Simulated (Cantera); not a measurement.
Input: 1 mol c-C₄F₈, 0.098 mol Si, equilibrated at 900 K and 1.00 bar.

Method: chemical equilibrium by Gibbs-energy minimisation in Cantera with the NASA 1993 tables (ideal gas, pure condensed phases). Candidate condensed phases: C, Si, SiC; 23 gas species. The feed counts by its element totals alone. Gases not in the tables: C₂F₆ and larger saturated fluorocarbons. Equilibrium is a limit: real reactors are often held back by kinetics, nucleation or transport.

Base state: CF₄ 0.951, SiF₄ 0.0490 (mole fractions); condensed: C(graphite).

**Question.** What changes in the equilibrium state with this change: c-C₄F₈ replaced by CHF₃?

**Answer.** 
```json
[
 {"species": "HF", "before": "0", "after": "0.667"},
 {"species": "CF₄", "before": "0.951", "after": "0.268"},
 {"species": "SiF₄", "before": "0.0490", "after": "0.0653"},
 {"species": "H₂F₂", "before": "0", "after": "2.59e-5"},
 {"species": "C(graphite), mol", "before": "2.10", "after": "0.598"}
]
```
Further candidate phases: C₆H₆, C₇H₈, C₈H₁₈.

**Question.** What changes in the equilibrium state with this change: Si from 0.098 to 0.65 mol?

**Answer.** 
```csv
species,before,after
CF₄,0.951,0.675
SiF₄,0.0490,0.325
"C(graphite), mol",2.10,2.65
```
